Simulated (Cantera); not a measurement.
Input: 1 mol Si, 4.8 mol NH3, 0.4 mol CO, at 0.00570 bar.

Cantera equilibrium calculation (NASA polynomials, part measured and part estimated; ideal gas, pure solids and liquids). Candidate condensed phases: C, C6H6, C7H8, C8H18, H2O, Si, SiC, SiO2, Si2N2O, Si3N4; 151 gas species. Mutual solubility and eutectic melting of coexisting phases are not modelled. Gases not in the tables: Si2H6 and higher silanes. Equilibrium is a limit: real reactors are often held back by kinetics, nucleation or transport.

### Question
What share of the Si ends up in condensed phases as a function of T (K), at 1723, 1748, 1773, 1798, 1823, 1848, 1873, 1898?

### Answer
```csv
T (K),Si condensed (%),as
1723,71.7,Si(l) + SiC(s) + Si2N2O(s)
1748,62.5,Si(l) + SiC(s)
1773,62.8,Si(l) + SiC(s)
1798,63.1,Si(l) + SiC(s)
1823,63.4,Si(l) + SiC(s)
1848,63.6,Si(l) + SiC(s)
1873,63.7,Si(l) + SiC(s)
1898,63.7,Si(l) + SiC(s)
```
